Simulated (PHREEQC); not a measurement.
PHREEQC input (Pitzer model, pitzer.dat):

```
SOLUTION 1
  temp 20
  units mol/kgw
  pH 7 charge
  Na 0.0412
  Si 0.00024
  C(4) 0.0061
END
```

Output (species under 1e-08 mol/kgw left out):

```
Initial solution 1.

-----------------------------Solution composition------------------------------

	Elements           Molality       Moles

	C(4)              6.100e-03   6.100e-03
	Na                4.120e-02   4.120e-02
	Si                2.400e-04   2.400e-04

----------------------------Description of solution----------------------------

                                       pH  =  12.539      Charge balance
                                       pe  =   4.000
    Specific Conductance (µS/cm,  20°C)  = 6605
                        Density (g/cm³)  =   1.00022
                               Volume (L)  =   1.00160
                        Activity of water  =   0.999
                 Ionic strength (mol/kgw)  =   4.734e-02
                       Mass of water (kg)  =   1.000e+00
                 Total alkalinity (eq/kg)  =   4.120e-02
                       Total CO2 (mol/kg)  =   6.100e-03
                       Temperature (°C)  =  20.00
                  Electrical balance (eq)  =  -6.259e-11
 Percent error, 100*(Cat-|An|)/(Cat+|An|)  =  -0.00
                               Iterations  =  14
                         Gamma iterations  =   3
                      Osmotic coefficient  =   0.92949
                         Density of water  =   0.99820
                                  Total H  = 1.110418e+02
                                  Total O  = 5.555420e+01

----------------------------Distribution of species----------------------------

                                                    MacInnes  MacInnes
                                MacInnes       Log       Log       Log    mole V
   Species          Molality    Activity  Molality  Activity     Gamma  cm³/mol

   OH-             2.872e-02   2.364e-02    -1.542    -1.626    -0.085     -4.11
   H2O             5.551e+01   9.987e-01     1.744    -0.001     0.000     18.05
C(4)          6.100e-03
   CO3-2           6.079e-03   2.739e-03    -2.216    -2.562    -0.346     -3.63
   HCO3-           2.067e-05   1.927e-05    -4.685    -4.715    -0.030     24.59
Na            4.120e-02
   Na+             4.120e-02   3.390e-02    -1.385    -1.470    -0.085     -1.50
Si            2.400e-04
   H3SiO4-         1.803e-04   1.449e-04    -3.744    -3.839    -0.095     28.00
   H2SiO4-2        5.939e-05   2.436e-05    -4.226    -4.613    -0.387     (0)
   H4SiO4          3.385e-07   3.402e-07    -6.470    -6.468     0.002     52.53

------------------------------Saturation indices-------------------------------

  Phase               SI** log IAP   log K(293 K,   1 atm)

  Chalcedony       -2.86     -6.47   -3.61  SiO2
  CO2(g)           -9.47    -10.88   -1.41  CO2
  H2O(g)           -1.63     -0.00    1.63  H2O
  Nahcolite        -5.83    -16.57  -10.74  NaHCO3
  Natron           -4.68     -5.51   -0.82  Na2CO3:10H2O
  Quartz           -2.41     -6.47   -4.05  SiO2
  SiO2(a)          -3.76     -6.47   -2.71  SiO2
  Trona           -10.69    -22.07  -11.38  Na3H(CO3)2:2H2O

**For a gas, SI = log10(fugacity). Fugacity = pressure * phi / 1 atm.
  For ideal gases, phi = 1.
```

Precipitation was switched off in this run. Complexes and solids missing from the database can't appear. Rows of some solids may be left out of the saturation table. The pe isn't typed and stays at its default of 4, so the indices of metals, sulfur and redox gases mean little.
